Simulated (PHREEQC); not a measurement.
A solution holds 0.028 mol KF, 0.0011 mol MnSO4 and 0.0058 mol NaAsO2 per kg of water, at 50 °C. Closed to the air; pH follows from the charge balance.

Equilibrium calculation in PHREEQC: ion-association model, wateq4f.dat.

### Question
The ionic strength comes out as 0.0369 mol/kgw. What activity coefficients do OH-, SO4-2, MnF+, K+, KSO4- get?

### Answer
OH- 0.82, SO4-2 0.49, MnF+ 0.84, K+ 0.83, KSO4- 0.84.

This is a speciation only: nothing precipitates in the calculation. Constants without temperature data keep their 25 °C values here.
